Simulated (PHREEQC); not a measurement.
Synthetic water in mg/kgw, 25 °C, pH 6.22, pe 10.9:

| constituent | mg/kgw |
|---|---|
| Na | 5190 |
| K | 101 |
| Ca | 1490 |
| Mg | 299 |
| Cl | 7500 |
| S(6) as SO4 | 5450 |
| Alkalinity as HCO3 | 18.3 |
| Cu(2) | 5.11 |
| N(5) as NO3 | 32.4 |
| Ba | 2.75 |
| B | 1.17 |

Cl is adjusted to close the charge balance.
Valence states are taken as typed.

Equilibrium calculation in PHREEQC: ion-association model, wateq4f.dat.

Precipitation was switched off in this run.

Q: What ionic strength, activity of water does the model give?

A: ionic strength 0.357 mol/kgw; activity of water 0.991.

Q: In which forms is Cu present?

A: Cu+2 61 %, CuSO4 25 %, CuCl+ 9.5 %, CuHCO3+ 2.0 %, CuCO3 1.1 %, Cu(OH)2 0.9 % of the Cu.

Examples of supersaturated solids here: Barite, Atacamite. Others may be too.
